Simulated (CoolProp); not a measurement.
A single-stage vapour-compression cycle with the fluid: evaporating at 225.15 K (dew point), condensing at 278.15 K (bubble point), superheat 2 K, subcooling 2 K, compressor efficiency 0.9, no pressure losses. The same conditions are run with several fluids, on thermodynamics alone (safety and materials aside).

The numbers come from the reference Helmholtz-energy equation of state of each fluid (C3F8 (R218): Lemmon 2006; isobutane: Bücker 2006; CH2F2 (R32): Tillner-Roth 1997; R1234ze(E): Thol 2016; R142b: Lemmon 2006; chlorine: Thol 2021) in CoolProp.

| fluid | cooling COP | pressure ratio | discharge temperature (K) | refrigerating effect (kJ/kg) | volumetric capacity (kJ/m³) |
|---|---|---|---|---|---|
| C3F8 (R218) | 2.58 | 8.21 | 278.2 | 58.9 | 360 |
| isobutane | 3.16 | 9.94 | 292.2 | 287 | 168 |
| CH2F2 (R32) | 3.02 | 7.82 | 353.9 | 295 | 1030 |
| R1234ze(E) | 3.09 | 11.0 | 291.5 | 148 | 213 |
| R142b | 3.20 | 11.5 | 305.3 | 184 | 150 |
| chlorine | 3.06 | 8.27 | 399.1 | 247 | 493 |

The compression ends wet for: C3F8 (R218).
